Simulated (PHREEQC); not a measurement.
A solution holds 0.2 mol FeSO4, 0.00078 mol CaCl2, 0.00015 mol HCl and 0.17 mol Na2SO4 per kg of water, at 5 °C. Closed to the air; pH follows from the charge balance.

The numbers come from PHREEQC with the ion-association model, wateq4f.dat.

Q: Give the saturation index SI = log(IAP/K) of Gypsum (CaSO4:2H2O), Halite (NaCl), Mirabilite (Na2SO4:10H2O), Melanterite (FeSO4:7H2O), before anything precipitates. Which could form?

A: Gypsum -0.89; Halite -5.21; Mirabilite -0.72; Melanterite -0.58. All of them are undersaturated. (pH 4.62.)

Ionic strength above about 0.7 mol/kgw puts this run outside the model's range. At this temperature some constants are extrapolated from 25 °C, and those without enthalpy data are left unchanged.
